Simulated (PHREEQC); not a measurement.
Part of a PHREEQC output (ion-association model, phreeqc.dat) (species under 1e-09 mol/kgw left out):

```
Initial solution 1.

-----------------------------Solution composition------------------------------

	Elements           Molality       Moles

	F                 2.340e-01   2.340e-01
	N(-3)             6.200e-02   6.200e-02
	Si                4.500e-04   4.500e-04

----------------------------Description of solution----------------------------

                                       pH  =   3.000      Charge balance
                                       pe  =   4.000
    Specific Conductance (µS/cm,  85°C)  = 16098
                        Density (g/cm³)  =   0.97079
                               Volume (L)  =   1.03601
                        Activity of water  =   0.995
                 Ionic strength (mol/kgw)  =   6.366e-02
                       Mass of water (kg)  =   1.000e+00
                 Total alkalinity (eq/kg)  =  -1.720e-01
                       Temperature (°C)  =  85.00
                  Electrical balance (eq)  =  -2.711e-15
 Percent error, 100*(Cat-|An|)/(Cat+|An|)  =  -0.00
                               Iterations  =  17
                                  Total H  = 1.114306e+02
                                  Total O  = 5.550622e+01

----------------------------Distribution of species----------------------------

                                               Log       Log       Log    mole V
   Species          Molality    Activity  Molality  Activity     Gamma  cm³/mol

   H+              1.209e-03   1.000e-03    -2.917    -3.000    -0.082      0.00
   H2O             5.551e+01   9.954e-01     1.744    -0.002     0.000     18.60
F             2.340e-01
   HF              1.453e-01   1.475e-01    -0.838    -0.831     0.006     13.97
   F-              3.865e-02   2.984e-02    -1.413    -1.525    -0.112     -2.60
   HF2-            2.366e-02   1.856e-02    -1.626    -1.731    -0.105     22.49
   SiF6-2          4.500e-04   1.757e-04    -3.347    -3.755    -0.409     43.04
N(-3)         6.200e-02
   NH4+            6.200e-02   4.702e-02    -1.208    -1.328    -0.120     18.04
   NH3             8.737e-07   8.866e-07    -6.059    -6.052     0.006     24.17
Si            4.500e-04
   SiF6-2          4.500e-04   1.757e-04    -3.347    -3.755    -0.409     43.04

------------------------------Saturation indices-------------------------------

  Phase               SI** log IAP   log K(358 K,   1 atm)

  Chalcedony       -7.82    -10.79   -2.97  SiO2
  H2(g)           -14.24    -17.37   -3.12  H2
  H2O(g)           -0.25     -0.00    0.25  H2O
  NH3(g)           -6.84     -6.05    0.79  NH3
  O2(g)           -38.42    -41.53   -3.11  O2
  Quartz           -7.55    -10.79   -3.24  SiO2
  SiO2(a)          -8.49    -10.79   -2.30  SiO2

**For a gas, SI = log10(fugacity). Fugacity = pressure * phi / 1 atm.
  For ideal gases, phi = 1.
```

Question: What share of the F does its main species hold, and what mean charge does dissolved F carry?

Answer: HF holds 62 % of the F; over all its species the charge per F is -0.27.

This is a speciation only: nothing precipitates in the calculation. Away from 25 °C the constants follow the database's enthalpies or fits; those with neither stay at their 25 °C values. SiF6-2 is the database's only silicon fluoride. Rows of some solids may be left out of the saturation table. The pe isn't typed and stays at its default of 4, so the indices of metals, sulfur and redox gases mean little. The printed conductance leaves out ions that have no diffusion coefficient in the database. Solids whose constants lack an enthalpy keep their 25 °C log K in the table.
